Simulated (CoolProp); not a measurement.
The fluid at 293.15 K and 9.08 MPa is throttled through a valve to 3.82 MPa with no heat exchange. The same conditions are run with several fluids, on thermodynamics alone (safety and materials aside).

Computed with CoolProp (reference Helmholtz-energy equation of state of each fluid (CHF3 (R23): Penoncello 2003; R1234yf: Lemmon 2022; 1-butene: Lemmon 2005; vinyl chloride: Thol 2022; isobutene: Lemmon 2005)).

| fluid | temperature change (K) | final density (kg/m³) |
|---|---|---|
| CHF3 (R23) | ? | 909 |
| R1234yf | +0.8 | 1130 |
| 1-butene | +1.7 | 598 |
| vinyl chloride | +1.7 | ? |
| isobutene | +1.7 | ? |

Task: Fill in the missing entries.

Result: 
- CHF3 (R23), temperature change (K): -5.6
- vinyl chloride, final density (kg/m³): 913
- isobutene, final density (kg/m³): 599
